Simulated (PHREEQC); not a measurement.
**Buffer**

Solution (48 °C): 8.6 mmol/kgw KH2PO4, 6.4 mmol/kgw NaF and 4.9 mmol/kgw KCl. Closed to the air; pH follows from the charge balance.

The numbers come from PHREEQC with the ion-association model, wateq4f.dat.

Each row changes one thing in this solution. Precipitation was switched off in this run.

```
case                                          pH  ionic strength (mol/kgw)  HF (mol/kgw)  NaF (mol/kgw)  HF2- (mol/kgw)
------------------------------------------  ----  ------------------------  ------------  -------------  --------------
as made                                     5.11                    0.0200       9.67e-5        1.72e-5         2.64e-6
KCl replaced by K2CO3 at the same molality  7.16                    0.0299       8.60e-7        1.64e-5         2.39e-8
KCl replaced by KI at the same molality     5.11                    0.0200       9.67e-5        1.72e-5         2.64e-6
diluted 10-fold with water                  5.29                   0.00201       7.17e-6              ?         1.96e-8
KH2PO4 from 0.0086 to 0.086 mol/kgw         4.63                    0.0978      0.000247        1.29e-5               ?
KH2PO4 left out                             7.22                    0.0113             ?        1.86e-5         2.18e-8
KCl from 0.0049 to 0.049 mol/kgw            5.03                    0.0641      0.000104              ?         2.86e-6
```

Q: What belongs in the gaps?

A: 
- diluted 10-fold with water, NaF (mol/kgw): 2.10e-7
- KH2PO4 from 0.0086 to 0.086 mol/kgw, HF2- (mol/kgw): 6.69e-6
- KH2PO4 left out, HF (mol/kgw): 7.90e-7
- KCl from 0.0049 to 0.049 mol/kgw, NaF (mol/kgw): 1.43e-5

Complexes and solids missing from the database can't appear. H3PO4, which wateq4f.dat lacks, is added to it with the constant of phreeqc.dat. Away from 25 °C the constants follow the database's enthalpies or fits; those with neither stay at their 25 °C values.
